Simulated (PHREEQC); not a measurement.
0.059 g of hydrous ferric oxide (600 m²/g; 0.2 weak and 0.005 strong sites per Fe, Dzombak-Morel constants, diffuse double layer) in 1 kg of water with 0.05 mol/kgw of an inert sodium salt and 0.00031 mol MgCl2, at 25 °C; the pH is set by adding NaOH or the inert anion's acid. O2 is buffered at 0.21 atm. The system is closed to CO2. Nothing may precipitate in this run.

Base run: PHREEQC, ion-association model, wateq4f.dat. Each further column changes one thing. The table gives surface potential ψ (mV).

| pH | base | background salt from 0.05 to 0.005 mol/kgw | oxide from 0.059 to 0.29 g/kgw |
|---|---|---|---|
| 4 | 159 | 192 | 159 |
| 5 | 135 | 157 | 135 |
| 6.5 | 78 | 88 | 78 |
| 7.5 | 33 | 37 | 33 |
| 8.5 | 13 | 18 | 7 |
| 9.5 | 11 | 16 | -11 |
| 11 | 8 | 13 | -41 |
| 12 | -4 | -2 | -49 |

In at least one series the solution becomes supersaturated in solids that the run did not let form, among them Brucite.
